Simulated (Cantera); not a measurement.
Input (Python, Cantera) and output of one run.

```python
import numpy as np
import cantera as ct

gas_names = """
    C CCL CCL2 CCL3 CCL4 CH CHCL CHCL3 CH2 CH2CL2 CH3 CH3CL CH4 C2 C2CL2 C2CL4 C2CL6 C2H C2HCL
    C2H2,acetylene C2H2,vinylidene C2H3,vinyl C2H4 C2H5 C2H6 C3 C3H3,propargyl C3H4,allene C3H4,propyne
    C3H4,cyclo- C3H5,allyl C3H6,propylene C3H6,cyclo- C3H7,n-propyl C3H7,i-propyl C3H8 C4 C4H2
    C4H4,1,3-cyclo- C4H6,butadiene C4H6,2-butyne C4H6,cyclo- C4H8,1-butene C4H8,cis2-buten
    C4H8,tr2-butene C4H8,isobutene C4H8,cyclo- C4H9,n-butyl C4H9,i-butyl C4H9,s-butyl C4H9,t-butyl
    C4H10,isobutane C4H10,n-butane C5 C5H6,1,3cyclo- C5H8,cyclo- C5H10,1-pentene C5H10,cyclo-
    C5H11,pentyl C5H11,t-pentyl C5H12,n-pentane C5H12,i-pentane CH3C(CH3)2CH3 C6H2 C6H5,phenyl C6H6
    C6H10,cyclo- C6H12,1-hexene C6H12,cyclo- C6H13,n-hexyl C7H7,benzyl C7H8 C7H14,1-heptene
    C7H15,n-heptyl C7H16,n-heptane C8H8,styrene C8H10,ethylbenz C8H16,1-octene C8H17,n-octyl
    C8H18,isooctane C8H18,n-octane C9H19,n-nonyl C10H8,naphthale C10H21,n-decyl C12H9,o-bipheny
    C12H10,bipheny CL CL2 H HCL H2 Si SiC SiC2 SiC4H12 SiCL SiCL2 SiCL3 SiCL4 SiH SiHCL3 SiH2 SiH2CL2
    SiH3 SiH3CL SiH4 Si2 Si2C Si3
""".split()
cond_names = """
    C(gr) C6H6(L) C7H8(L) C8H18(L),n-octa Si(cr) Si(L) SiC(b)
""".split()


def load(file, names, dense=False):
    # The tables refer to 1 bar. Condensed volumes are neglected.
    table = {s.name: s for s in ct.Species.list_from_file(file)}
    out = []
    for n in names:
        d = dict(table[n].input_data)
        d["thermo"] = dict(d["thermo"], **{"reference-pressure": 1e5})
        if dense:
            d["equation-of-state"] = {"model": "constant-volume", "density": "1e6 g/cm^3"}
        out.append(ct.Species.from_dict(d))
    return out


gas = ct.Solution(thermo="ideal-gas", species=load("nasa_gas.yaml", gas_names))
cond = {s.name: ct.Solution(thermo="fixed-stoichiometry", species=[s], name=s.name)
        for s in load("nasa_condensed.yaml", cond_names, dense=True)}
atoms = {
    'CH3Cl': {'C': 1, 'H': 3, 'CL': 1},
    'Si': {'Si': 1},
}
top_T = {'C(gr)': 4500, 'SiC(b)': 3050}  # K; cautious upper limits of use, not melting points


def equilibrate(T, P, feed):
    n = {}
    for name, mol in feed.items():
        for a, k in atoms[name].items():
            n[a] = n.get(a, 0.0) + k * mol
    gas.TPX = T, P, n
    mass = sum(n.values()) * gas.mean_molecular_weight
    gas.equilibrate("TP")
    valid = [c for c in cond.values() if c.min_temp <= T <= top_T.get(c.name, c.max_temp)]
    mix = ct.Mixture([(gas, mass / gas.mean_molecular_weight)] + [(c, 0.0) for c in valid])
    mix.T, mix.P = T, P
    mix.equilibrate("TP", solver="vcs", rtol=1e-11, max_steps=5000)
    return mix


results = []
feed = {'CH3Cl': 1, 'Si': 0.011}  # mol
P = 95000  # Pa
for T in [1550, 1650, 1750, 1850, 1950, 2050, 2150, 2250, 2350]:
    mix = equilibrate(T, P, feed)
    results.append((T, P, feed, dict(zip(mix.species_names, mix.species_moles))))

top = {s: max(r[3][s] / sum(r[3][g] for g in gas_names) for r in results) for s in gas_names}
cols = sorted((s for s in top if top[s] > 0.001), key=lambda s: -top[s])[:7]
seen = [c for c in cond_names if any(r[3].get(c, 0) > 1e-12 for r in results)]
print("log10 of partial pressures in bar; condensed amounts in mol")
print(f"{'T/K':>10s}" + "".join(f"{s[:9]:>10s}" for s in cols + seen))
for T, P, feed, n in results:
    ng = sum(n[g] for g in gas_names)
    print(f"{T:10.4g}" + "".join(f"{np.log10(max(n[s] / ng * P / 1e5, 1e-99)):10.3f}" for s in cols)
          + "".join(f"{n.get(c, 0):10.4g}" for c in seen))
```

It prints:

```
log10 of partial pressures in bar; condensed amounts in mol
       T/K        H2       HCL         H        CL     SiCL2     SiCL4 C2H2,acet     C(gr)
      1550    -0.314    -0.338    -4.659    -4.781    -3.110    -2.505    -5.109     0.999
      1650    -0.316    -0.337    -4.199    -4.326    -2.746    -2.728    -4.656    0.9992
      1750    -0.317    -0.335    -3.792    -3.923    -2.539    -3.041    -4.256    0.9993
      1850    -0.318    -0.335    -3.428    -3.564    -2.432    -3.395    -3.900    0.9991
      1950    -0.319    -0.335    -3.100    -3.241    -2.376    -3.753    -3.581    0.9986
      2050    -0.319    -0.335    -2.804    -2.950    -2.346    -4.095    -3.293    0.9976
      2150    -0.321    -0.336    -2.535    -2.687    -2.328    -4.415    -3.034    0.9959
      2250    -0.323    -0.339    -2.290    -2.447    -2.319    -4.713    -2.798     0.993
      2350    -0.325    -0.342    -2.067    -2.228    -2.315    -4.990    -2.584    0.9886
```

Equilibrium computed with Cantera from the NASA thermochemical tables; the gas is ideal and each condensed phase is pure. The tables' values for SiCl3, SiCl are old estimates; treat these amounts as uncertain.
